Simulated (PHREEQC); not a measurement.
K2CO3 is added in steps, without added water, to 1 kg of water holding 0.32 mol KH2PO4, 0.00055 mol Na2HPO4 and 0.00021 mol NaCl, at 25 °C. Oxygen alone is held at its pressure in air (log pO2 = -0.68). CO2 from the air is kept out. Solids allowed: Halite, Nahcolite, Natron. Others were left out.

Base run: PHREEQC, ion-association model, wateq4f.dat. Each further column changes one thing. The table gives HPO4-2 (mol/kgw).

| K2CO3 added (mol) | base | Na2HPO4 replaced by H3PO4 at the same molality | NaCl from 0.00021 to 0.00105 mol/kgw | Na2HPO4 from 0.00055 to 0.00011 mol/kgw | no solid may form |
|---|---|---|---|---|---|
| 0 | 0.00152 | ? | 0.00152 | ? | 0.00152 |
| 0.05 | 0.0654 | ? | 0.0654 | ? | 0.0654 |
| 0.11 | 0.121 | 0.120 | 0.121 | 0.120 | 0.121 |
| 0.16 | 0.159 | 0.158 | 0.159 | 0.158 | 0.159 |
| 0.21 | 0.192 | ? | 0.192 | 0.192 | 0.192 |
| 0.27 | 0.227 | 0.227 | 0.227 | 0.227 | 0.227 |
| 0.32 | 0.250 | 0.249 | 0.250 | 0.249 | 0.250 |

**Question.** Fill in the missing entries.

**Answer.** 
- 0, Na2HPO4 replaced by H3PO4 at the same molality: 0.00104
- 0, Na2HPO4 from 0.00055 to 0.00011 mol/kgw: 0.00131
- 0.05, Na2HPO4 replaced by H3PO4 at the same molality: 0.0646
- 0.05, Na2HPO4 from 0.00055 to 0.00011 mol/kgw: 0.0651
- 0.21, Na2HPO4 replaced by H3PO4 at the same molality: 0.191

The ionic strength passes 0.7 mol/kgw, the rough limit of the ion-association models, in part of: base; Na2HPO4 replaced by H3PO4 at the same molality; NaCl from 0.00021 to 0.00105 mol/kgw; Na2HPO4 from 0.00055 to 0.00011 mol/kgw; no solid may form. H3PO4, which wateq4f.dat lacks, is added to it with the constant of phreeqc.dat.
